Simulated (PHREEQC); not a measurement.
Predominance of Fe at 25 °C: total Fe 2e-05 mol/kgw, C(4) 0.00099, in an inert sodium salt; pH is set by adding NaOH or an inert acid, and the ionic strength runs from 0.0040 to 0.025 mol/kgw over the map. No CO2 enters from the air. The second axis is log10 of total F in mol/kgw; Fe is present as Fe(3), under 0.21 atm of O2. Only these solids could form: Goethite.  Each point names the form that holds most of the Fe.

Computed with PHREEQC (ion-association model, wateq4f.dat).

```
log total F | pH from 2 to 12 in steps of 0.83
  -2.6 | B  C  A  A  A  A  A  A  A  A  A  A  A
  -3.1 | B  A  A  A  A  A  A  A  A  A  A  A  A
  -3.6 | A  A  A  A  A  A  A  A  A  A  A  A  A
  -4.1 | A  A  A  A  A  A  A  A  A  A  A  A  A
  -4.6 | A  A  A  A  A  A  A  A  A  A  A  A  A
  -5.1 | A  A  A  A  A  A  A  A  A  A  A  A  A
  -5.6 | A  A  A  A  A  A  A  A  A  A  A  A  A
  -6.1 | A  A  A  A  A  A  A  A  A  A  A  A  A
  -6.6 | A  A  A  A  A  A  A  A  A  A  A  A  A
  -7.1 | A  A  A  A  A  A  A  A  A  A  A  A  A
  -7.6 | A  A  A  A  A  A  A  A  A  A  A  A  A
  -8.1 | A  A  A  A  A  A  A  A  A  A  A  A  A
  -8.6 | A  A  A  A  A  A  A  A  A  A  A  A  A
```

Key: A = Goethite (solid), B = FeF2+, C = FeF3 (aq).

Phases and species missing from the database can't appear, and slow reactions may keep a real system off this map. Fluoro complexes past AlF4- and FeF3 are missing from the database.
